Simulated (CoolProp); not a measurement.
A simple Rankine cycle with isopentane: condensing at 333.15 K, boiler at 1.23 MPa, turbine inlet 499 K, turbine efficiency 0.65, pump efficiency 0.8, no recuperator. Each further row changes one setting.

Computed with CoolProp (reference Helmholtz-energy equation of state, Lemmon 2006). It is a short technical equation, of lower accuracy than the large ones.

```
case                             thermal efficiency (%)  net work (kJ/kg)  heat in (kJ/kg)  turbine exit temperature (K)  volume ratio over the turbine
-------------------------------  ----------------------  ----------------  ---------------  ----------------------------  -----------------------------
as stated                                           7.3              48.9              668                         472.3                           4.62
condensing temperature 325.15 K                     8.2              56.3              688                         468.8                           5.78
boiler pressure 0.861 MPa                           5.7              38.5              675                         479.4                           3.18
turbine efficiency 0.55                             6.1              41.0              668                         475.5                           4.66
```
